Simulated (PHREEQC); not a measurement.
PHREEQC input (ion-association model, wateq4f.dat):

```
SOLUTION 1
  temp 25
  units mol/kgw
  pH 7 charge
  Cl 0.48
  Ba 0.24
  F 0.0066
  Na 0.0066
END
```

Output (species under 1e-12 mol/kgw left out):

```
Initial solution 1.

-----------------------------Solution composition------------------------------

	Elements           Molality       Moles

	Ba                2.400e-01   2.400e-01
	Cl                4.800e-01   4.800e-01
	F                 6.600e-03   6.600e-03
	Na                6.600e-03   6.600e-03

----------------------------Description of solution----------------------------

                                       pH  =   7.271      Charge balance
                                       pe  =   4.000
                        Activity of water  =   0.988
                 Ionic strength (mol/kgw)  =   7.266e-01
                       Mass of water (kg)  =   1.000e+00
                 Total alkalinity (eq/kg)  =  -1.340e-17
                       Temperature (°C)  =  25.00
                  Electrical balance (eq)  =   3.461e-15
 Percent error, 100*(Cat-|An|)/(Cat+|An|)  =   0.00
                               Iterations  =   4
                                  Total H  = 1.110124e+02
                                  Total O  = 5.550622e+01

----------------------------Distribution of species----------------------------

                                               Log       Log       Log    mole V
   Species          Molality    Activity  Molality  Activity     Gamma  cm³/mol

   OH-             3.062e-07   1.847e-07    -6.514    -6.734    -0.220     (0)
   H+              7.113e-08   5.353e-08    -7.148    -7.271    -0.124      0.00
   H2O             5.551e+01   9.875e-01     1.744    -0.005     0.000     18.07
Ba            2.400e-01
   Ba+2            2.400e-01   4.525e-02    -0.620    -1.344    -0.725     (0)
   BaOH+           4.293e-08   2.829e-08    -7.367    -7.548    -0.181     (0)
Cl            4.800e-01
   Cl-             4.800e-01   2.969e-01    -0.319    -0.527    -0.209     (0)
F             6.600e-03
   F-              6.591e-03   3.975e-03    -2.181    -2.401    -0.220     (0)
   NaF             9.017e-06   1.066e-05    -5.045    -4.972     0.073     (0)
   HF              2.699e-07   3.191e-07    -6.569    -6.496     0.073     (0)
   HF2-            8.070e-09   4.867e-09    -8.093    -8.313    -0.220     (0)
Na            6.600e-03
   Na+             6.591e-03   4.660e-03    -2.181    -2.332    -0.151     (0)
   NaF             9.017e-06   1.066e-05    -5.045    -4.972     0.073     (0)

------------------------------Saturation indices-------------------------------

  Phase               SI** log IAP   log K(298 K,   1 atm)

  BaF2             -0.39     -6.15   -5.76  BaF2
  H2(g)           -22.54    -25.69   -3.15  H2
  H2O(g)           -1.52     -0.01    1.51  H2O
  Halite           -4.44     -2.86    1.58  NaCl
  O2(g)           -38.11    -41.01   -2.89  O2

**For a gas, SI = log10(fugacity). Fugacity = pressure * phi / 1 atm.
  For ideal gases, phi = 1.
```

This is a speciation only: nothing precipitates in the calculation. Caution: at this ionic strength the ion-association model is outside its range; a Pitzer model would be the better tool where its parameters exist. Species that the database lacks are ignored. Rows of some solids may be left out of the saturation table. The pe isn't typed and stays at its default of 4, so the indices of metals, sulfur and redox gases mean little.
